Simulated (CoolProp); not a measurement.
A single-stage vapour-compression cycle with the fluid: evaporating at 288.15 K (dew point), condensing at 310.15 K (bubble point), superheat 10 K, subcooling 5 K, compressor efficiency 0.8, no pressure losses. The same conditions are run with several fluids, on thermodynamics alone (safety and materials aside).

The numbers come from the reference Helmholtz-energy equation of state of each fluid (R1224YDZ: Akasaka 2023; n-perfluoropentane: Gao 2022; fluoroethane (R161): Wu 2012; R507A: Lemmon 2003; CF3OCH3 (HFE-143m): Akasaka 2012; R407C: Lemmon 2003) in CoolProp. Blends and air are pseudo-pure fits.

### Question
Rank R1224YDZ, n-perfluoropentane, fluoroethane (R161), R507A, CF3OCH3 (HFE-143m), R407C by cooling COP, highest first.

### Answer
R1224YDZ (10.0), n-perfluoropentane (9.86), CF3OCH3 (HFE-143m) (9.69), fluoroethane (R161) (9.53), R507A (9.06), R407C (7.37)

| fluid | pressure ratio | discharge temperature (K) | refrigerating effect (kJ/kg) | volumetric capacity (kJ/m³) |
|---|---|---|---|---|
| R1224YDZ | 2.17 | 321.0 | 158 | 1010 |
| n-perfluoropentane | 2.29 | 310.1 | 85.0 | 594 |
| fluoroethane (R161) | 1.82 | 332.4 | 332 | 5090 |
| R507A | 1.78 | 324.4 | 133 | 6330 |
| CF3OCH3 (HFE-143m) | 1.90 | 323.2 | 172 | 3300 |
| R407C | 2.15 | 336.5 | 179 | 5420 |

The compression ends wet for: n-perfluoropentane.
